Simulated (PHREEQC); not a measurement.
A solution holds 0.013 mol/kgw LiOH, 1.4e-05 mol/kgw H4SiO4 and 0.00015 mol/kgw K2CO3, at 25 °C. Closed to the air; pH follows from the charge balance.

Computed with PHREEQC (ion-association model, wateq4f.dat).

**Question.** Give the saturation index SI = log(IAP/K) of SiO2(a) (SiO2), Chalcedony (SiO2), Quartz (SiO2), before anything precipitates. Which could form?

**Answer.** SiO2(a) -4.47; Chalcedony -3.63; Quartz -3.20. All of them are undersaturated. (pH 12.06.)
